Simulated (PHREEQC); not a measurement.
Part of a PHREEQC output (ion-association model, wateq4f.dat) (species under 1e-09 mol/kgw left out):

```
Initial solution 1.

-----------------------------Solution composition------------------------------

	Elements           Molality       Moles

	Cl                2.700e-02   2.700e-02
	K                 1.500e-02   1.500e-02
	Na                2.719e-02   2.719e-02
	P                 1.500e-02   1.500e-02
	S(6)              9.700e-05   9.700e-05

----------------------------Description of solution----------------------------

                                       pH  =   4.636      Charge balance
                                       pe  =   4.000
                        Activity of water  =   0.999
                 Ionic strength (mol/kgw)  =   4.238e-02
                       Mass of water (kg)  =   1.000e+00
                 Total alkalinity (eq/kg)  =  -7.749e-13
                       Temperature (°C)  =  70.00
                  Electrical balance (eq)  =   2.378e-12
 Percent error, 100*(Cat-|An|)/(Cat+|An|)  =   0.00
                               Iterations  =   9
                                  Total H  = 1.110424e+02
                                  Total O  = 5.556660e+01

----------------------------Distribution of species----------------------------

                                               Log       Log       Log    mole V
   Species          Molality    Activity  Molality  Activity     Gamma  cm³/mol

   H+              2.719e-05   2.310e-05    -4.566    -4.636    -0.071      0.00
   OH-             8.244e-09   6.663e-09    -8.084    -8.176    -0.092     (0)
   H2O             5.551e+01   9.986e-01     1.744    -0.001     0.000     18.43
Cl            2.700e-02
   Cl-             2.700e-02   2.185e-02    -1.569    -1.660    -0.092     (0)
K             1.500e-02
   K+              1.499e-02   1.213e-02    -1.824    -1.916    -0.092     (0)
   KSO4-           7.659e-06   6.318e-06    -5.116    -5.199    -0.084     (0)
   KHPO4-          1.175e-06   9.690e-07    -5.930    -6.014    -0.084     (0)
Na            2.719e-02
   Na+             2.719e-02   2.226e-02    -1.566    -1.652    -0.087     (0)
   NaSO4-          6.492e-06   5.355e-06    -5.188    -5.271    -0.084     (0)
   NaHPO4-         2.155e-06   1.778e-06    -5.666    -5.750    -0.084     (0)
P             1.500e-02
   H2PO4-          1.484e-02   1.224e-02    -1.829    -1.912    -0.084     (0)
   HPO4-2          8.989e-05   4.096e-05    -4.046    -4.388    -0.341     (0)
   H3PO4           6.572e-05   6.636e-05    -4.182    -4.178     0.004     (0)
   NaHPO4-         2.155e-06   1.778e-06    -5.666    -5.750    -0.084     (0)
   KHPO4-          1.175e-06   9.690e-07    -5.930    -6.014    -0.084     (0)
S(6)          9.700e-05
   SO4-2           8.253e-05   3.746e-05    -4.083    -4.426    -0.343     (0)
   KSO4-           7.659e-06   6.318e-06    -5.116    -5.199    -0.084     (0)
   NaSO4-          6.492e-06   5.355e-06    -5.188    -5.271    -0.084     (0)
   HSO4-           3.182e-07   2.601e-07    -6.497    -6.585    -0.088     (0)

------------------------------Saturation indices-------------------------------

  Phase               SI** log IAP   log K(343 K,   1 atm)

  H2(g)           -17.27    -20.59   -3.32  H2
  H2O(g)           -0.50     -0.00    0.50  H2O
  Halite           -4.98     -3.31    1.67  NaCl
  Mirabilite       -8.45     -7.74    0.71  Na2SO4:10H2O
  O2(g)           -35.49    -38.58   -3.09  O2
  Thenardite       -7.50     -7.73   -0.23  Na2SO4

**For a gas, SI = log10(fugacity). Fugacity = pressure * phi / 1 atm.
  For ideal gases, phi = 1.
```

Q: What share of the S does its main species hold, and what mean charge does dissolved S carry?

A: SO4-2 holds 85 % of the S; over all its species the charge per S is -1.85.

No solid was allowed to form. H3PO4, which wateq4f.dat lacks, is added to it with the constant of phreeqc.dat. Away from 25 °C the constants follow the database's enthalpies or fits; those with neither stay at their 25 °C values. Rows of some solids may be left out of the saturation table. The pe isn't typed and stays at its default of 4, so the indices of metals, sulfur and redox gases mean little. Solids whose constants lack an enthalpy keep their 25 °C log K in the table.
